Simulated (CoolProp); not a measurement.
Values from CoolProp's reference Helmholtz-energy equation of state, Akasaka 2012.

Question: For CF3OCH3 (HFE-143m), give the phase and the density (kg/m³), cp (kJ/(kg K)), cv (kJ/(kg K)), speed of sound (m/s) at 45.55 °C and 1790 kPa; 136.75 °C and 1790 kPa; 146.85 °C and 1790 kPa.

Answer: 
- 45.55 °C and 1790 kPa: liquid; density 1030, cp 1.56, cv 1.01, speed of sound 421
- 136.75 °C and 1790 kPa: gas; density 61.6, cp 1.23, cv 1.06, speed of sound 169
- 146.85 °C and 1790 kPa: gas; density 59.1, cp 1.23, cv 1.07, speed of sound 173
